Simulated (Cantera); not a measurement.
A closed system holds: 1 mol TEOS, a varied amount of CO₂, held at 10.0 mbar.

Equilibrium computed with Cantera from the NASA thermochemical tables; the gas is ideal and each condensed phase is pure. Candidate condensed phases: C, C₆H₆, C₇H₈, C₈H₁₈, H₂O, Si, SiC, SiO₂; 123 gas species. The feed counts by its element totals alone. Mutual solubility and eutectic melting of coexisting phases are not modelled. The tables hold silica as quartz up to 1696 K and as liquid above; real silica turns to tridymite and cristobalite and melts near 1996 K. Kinetics and transport are ignored.

Stable condensed phases, one row left out:

```
T in K \ n(CO₂) in mol
         0.22 0.34 0.52 0.81  1.3    2    3  4.7  7.4
   1573     A    A    A    A    A    A    A    B    C
   1498     A    A    A    A    A    A    A    D    C
   1423     A    A    A    A    A    A    A    D    C
   1348     E    E    E    E    E    E    E    E    C
   1273     E    E    E    E    E    E    E    E    C
   1198     E    E    E    E    E    E    E    E    C
   1123     E    E    E    E    E    E    E    E    C
   1048     E    E    E    E    E    E    E    E    C
    973     E    E    E    E    E    E    E    E    C
    898     E    E    E    E    E    E    E    E    C
    748     E    E    E    E    E    E    E    E    E
    673     E    E    E    E    E    E    E    E    E
```

A: C + SiC; B: SiC; C: SiO₂; D: SiC + SiO₂; E: C + SiO₂.

Task: Give the row for 823 K.

Result: 0.22: C + SiO₂; 0.34: C + SiO₂; 0.52: C + SiO₂; 0.81: C + SiO₂; 1.3: C + SiO₂; 2: C + SiO₂; 3: C + SiO₂; 4.7: C + SiO₂; 7.4: C + SiO₂.
